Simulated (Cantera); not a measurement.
Premixed flame

A freely propagating, adiabatic, planar premixed flame of CH4 : O2 : N2 = 1 : 1.33 : 4.53 (molar parts), unburnt at 600 K and 31000 Pa; mixture-averaged transport, grid criteria slope 0.08 and curve 0.16, no radiation.

Detailed kinetics in Cantera: GRI-Mech 3.0 (53 species, 325 reactions). Burning velocities carry a grid error of a few per cent, more on coarse grids.

```json
[
 {"z (mm)": "-4.02", "T (K)": "600", "u (m/s)": "0.935", "x CH4": "0.145", "x O2": "0.193", "x H2O2": "<1e-8", "x HCO": "<1e-8", "x CH2CO": "<1e-8", "x H": "<1e-8"},
 {"z (mm)": "-2.68", "T (K)": "604", "u (m/s)": "0.946", "x CH4": "0.144", "x O2": "0.192", "x H2O2": "7.40e-8", "x HCO": "<1e-8", "x CH2CO": "6.15e-8", "x H": "<1e-8"},
 {"z (mm)": "-2.01", "T (K)": "619", "u (m/s)": "0.978", "x CH4": "0.141", "x O2": "0.189", "x H2O2": "3.86e-7", "x HCO": "<1e-8", "x CH2CO": "5.80e-7", "x H": "9.55e-8"},
 {"z (mm)": "-1.34", "T (K)": "717", "u (m/s)": "1.15", "x CH4": "0.131", "x O2": "0.180", "x H2O2": "1.89e-6", "x HCO": "<1e-8", "x CH2CO": "8.96e-6", "x H": "4.54e-6"},
 {"z (mm)": "-0.670", "T (K)": "1149", "u (m/s)": "1.90", "x CH4": "0.0899", "x O2": "0.138", "x H2O2": "5.38e-6", "x HCO": "1.20e-6", "x CH2CO": "0.000135", "x H": "0.000134"},
 {"z (mm)": "-0.335", "T (K)": "1527", "u (m/s)": "2.57", "x CH4": "0.0506", "x O2": "0.0910", "x H2O2": "3.64e-6", "x HCO": "1.79e-5", "x CH2CO": "0.000342", "x H": "0.000847"},
 {"z (mm)": "0", "T (K)": "1861", "u (m/s)": "3.19", "x CH4": "0.0162", "x O2": "0.0421", "x H2O2": "1.33e-6", "x HCO": "4.31e-5", "x CH2CO": "0.000306", "x H": "0.00330"},
 {"z (mm)": "0.335", "T (K)": "2036", "u (m/s)": "3.51", "x CH4": "0.00324", "x O2": "0.0144", "x H2O2": "2.87e-7", "x HCO": "2.61e-5", "x CH2CO": "9.00e-5", "x H": "0.00620"},
 {"z (mm)": "0.670", "T (K)": "2099", "u (m/s)": "3.62", "x CH4": "0.000660", "x O2": "0.00447", "x H2O2": "4.97e-8", "x HCO": "8.69e-6", "x CH2CO": "2.21e-5", "x H": "0.00768"},
 {"z (mm)": "1.34", "T (K)": "2128", "u (m/s)": "3.66", "x CH4": "5.11e-5", "x O2": "0.000546", "x H2O2": "1.03e-8", "x HCO": "9.60e-7", "x CH2CO": "3.07e-6", "x H": "0.00818"},
 {"z (mm)": "2.68", "T (K)": "2137", "u (m/s)": "3.67", "x CH4": "1.73e-6", "x O2": "0.000135", "x H2O2": "<1e-8", "x HCO": "8.50e-8", "x CH2CO": "1.79e-7", "x H": "0.00786"},
 {"z (mm)": "5.36", "T (K)": "2142", "u (m/s)": "3.68", "x CH4": "1.64e-8", "x O2": "0.000111", "x H2O2": "<1e-8", "x HCO": "4.80e-8", "x CH2CO": "<1e-8", "x H": "0.00728"},
 {"z (mm)": "10.7", "T (K)": "2150", "u (m/s)": "3.69", "x CH4": "<1e-8", "x O2": "8.64e-5", "x H2O2": "<1e-8", "x HCO": "4.24e-8", "x CH2CO": "<1e-8", "x H": "0.00641"}
]
```
x: mole fraction of selected species; z is measured from the peak of heat release.

* **laminar burning velocity**: 93.1 cm/s
* **thermal thickness**: 1.34 mm
* **peak x(H2O2)**: 5.57e-6
* **peak x(HCO)**: 4.32e-5
* **peak x(CH2CO)**: 0.000386
* **peak x(H)**: 0.00819
